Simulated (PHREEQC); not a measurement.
Part of a PHREEQC output (ion-association model, wateq4f.dat) (species under 1e-09 mol/kgw left out):

```
Initial solution 1.

-----------------------------Solution composition------------------------------

	Elements           Molality       Moles

	C(4)              4.900e-02   4.900e-02
	Cd                3.000e-03   3.000e-03
	Cl                6.000e-03   6.000e-03
	Na                1.590e-01   1.590e-01
	S(-2)             1.100e-01   1.100e-01

----------------------------Description of solution----------------------------

                                       pH  =   7.796      Charge balance
                                       pe  =   4.000
                        Activity of water  =   0.995
                 Ionic strength (mol/kgw)  =   1.565e-01
                       Mass of water (kg)  =   1.000e+00
                 Total alkalinity (eq/kg)  =   1.590e-01
                       Total CO2 (mol/kg)  =   4.900e-02
                       Temperature (°C)  =  79.00
                  Electrical balance (eq)  =  -3.240e-16
 Percent error, 100*(Cat-|An|)/(Cat+|An|)  =  -0.00
                               Iterations  =  10
                                  Total H  = 1.111694e+02
                                  Total O  = 5.565221e+01

----------------------------Distribution of species----------------------------

                                               Log       Log       Log    mole V
   Species          Molality    Activity  Molality  Activity     Gamma  cm³/mol

   OH-             2.068e-05   1.452e-05    -4.684    -4.838    -0.154     (0)
   H+              2.026e-08   1.601e-08    -7.693    -7.796    -0.102      0.00
   H2O             5.551e+01   9.947e-01     1.744    -0.002     0.000     18.53
C(4)          4.900e-02
   HCO3-           4.154e-02   3.073e-02    -1.381    -1.512    -0.131     (0)
   NaCO3-          4.074e-03   3.014e-03    -2.390    -2.521    -0.131     (0)
   NaHCO3          1.869e-03   1.938e-03    -2.728    -2.713     0.016     (0)
   CO2             1.031e-03   1.069e-03    -2.987    -2.971     0.016     (0)
   CO3-2           4.803e-04   1.439e-04    -3.318    -3.842    -0.524     (0)
Cd            3.000e-03
   Cd(HS)4-2       2.882e-03   8.329e-04    -2.540    -3.079    -0.539     (0)
   Cd(HS)3-        1.105e-04   8.104e-05    -3.957    -4.091    -0.135     (0)
   Cd(HS)2         7.783e-06   8.068e-06    -5.109    -5.093     0.016     (0)
Cl            6.000e-03
   Cl-             6.000e-03   4.236e-03    -2.222    -2.373    -0.151     (0)
Na            1.590e-01
   Na+             1.531e-01   1.121e-01    -0.815    -0.950    -0.135     (0)
   NaCO3-          4.074e-03   3.014e-03    -2.390    -2.521    -0.131     (0)
   NaHCO3          1.869e-03   1.938e-03    -2.728    -2.713     0.016     (0)
S(-2)         1.100e-01
   HS-             9.450e-02   6.636e-02    -1.025    -1.178    -0.154     (0)
   H2S             3.584e-03   3.715e-03    -2.446    -2.430     0.016     (0)
   Cd(HS)4-2       2.882e-03   8.329e-04    -2.540    -3.079    -0.539     (0)
   Cd(HS)3-        1.105e-04   8.104e-05    -3.957    -4.091    -0.135     (0)
   S-2             3.980e-05   1.147e-05    -4.400    -4.940    -0.540     (0)
   Cd(HS)2         7.783e-06   8.068e-06    -5.109    -5.093     0.016     (0)

------------------------------Saturation indices-------------------------------

  Phase               SI** log IAP   log K(352 K,   1 atm)

  Cd(gamma)       -38.82    -27.27   11.55  Cd
  Cd(OH)2         -17.33     -3.68   13.65  Cd(OH)2
  Cd(OH)2(a)      -15.08     -3.68   11.40  Cd(OH)2
  CdCl2           -22.83    -24.01   -1.18  CdCl2
  CdCl2:2.5H2O    -22.27    -24.02   -1.75  CdCl2:2.5H2O
  CdCl2:H2O       -22.10    -24.02   -1.91  CdCl2:H2O
  CdMetal         -38.73    -27.27   11.47  Cd
  CdOHCl          -16.53    -13.85    2.69  CdOHCl
  CO2(g)           -1.08     -2.97   -1.89  CO2
  Greenockite       1.44    -12.65  -14.09  CdS
  H2(g)           -23.59    -26.94   -3.35  H2
  H2O(g)           -0.33     -0.00    0.33  H2O
  H2S(g)           -0.92     -2.43   -1.51  H2S
  Halite           -5.01     -3.32    1.69  NaCl
  Monteponite     -14.67     -3.68   10.99  CdO
  Nahcolite        -2.33     -2.46   -0.13  NaHCO3
  Natron           -6.22     -5.77    0.46  Na2CO3:10H2O
  O2(g)           -20.65    -23.75   -3.10  O2
  Otavite         -11.01    -23.11  -12.10  CdCO3
  Sulfur           17.20      3.06  -14.14  S
  Thermonatrite    -5.55     -5.74   -0.19  Na2CO3:H2O
  Trona            -5.39     -8.21   -2.82  NaHCO3:Na2CO3:2H2O

**For a gas, SI = log10(fugacity). Fugacity = pressure * phi / 1 atm.
  For ideal gases, phi = 1.
```

Q: What share of the C does its main species hold, and what mean charge does dissolved C carry?

A: HCO3- holds 85 % of the C; over all its species the charge per C is -0.95.

This is a speciation only: nothing precipitates in the calculation. Examples of supersaturated solids here: Greenockite. Others may be too. Away from 25 °C the constants follow the database's enthalpies or fits; those with neither stay at their 25 °C values. The polysulfide entries of wateq4f.dat were taken out for this run. Rows of some solids may be left out of the saturation table. The pe isn't typed and stays at its default of 4, so the indices of metals, sulfur and redox gases mean little. Solids whose constants lack an enthalpy keep their 25 °C log K in the table.
